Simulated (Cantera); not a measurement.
An isothermal, constant-pressure homogeneous reactor starts with C₂H₄ : O₂ : N₂ = 0.015 : 0.015 : 1 (molar parts), equivalence ratio 3.0, at 1098 K and 500000 Pa. Integrator tolerance rtol = 1e-08.

Detailed kinetics in Cantera: GRI-Mech 3.0 (53 species, 325 reactions). GRI-Mech 3.0 was tuned for natural gas; its chemistry of ethylene as a main component is partial and can be far from experiment.

**Question.** What does this change do: temperature 1098 to 1323 K?

**Answer.** 
```json
[
 {"quantity": "x(C₂H₄) at 100 s", "before": "0.00295 (gas-phase equilibrium 1.63e-8)", "after": "0.000391 (gas-phase equilibrium 3.46e-9)"},
 {"quantity": "x(O₂) at 100 s", "before": "<1e-12 (gas-phase equilibrium <1e-12)", "after": "<1e-12 (gas-phase equilibrium <1e-12)"},
 {"quantity": "x(H₂) at 100 s", "before": "0.00627 (gas-phase equilibrium 0.0275)", "after": "0.0133 (gas-phase equilibrium 0.0282)"},
 {"quantity": "x(CH₂O) at 100 s", "before": "9.27e-10 (gas-phase equilibrium 1.98e-9)", "after": "4.73e-9 (gas-phase equilibrium 1.85e-9)"},
 {"quantity": "x(CH₂CO) at 100 s", "before": "7.47e-8 (gas-phase equilibrium 7.17e-11)", "after": "1.39e-7 (gas-phase equilibrium 7.14e-11)"}
]
```
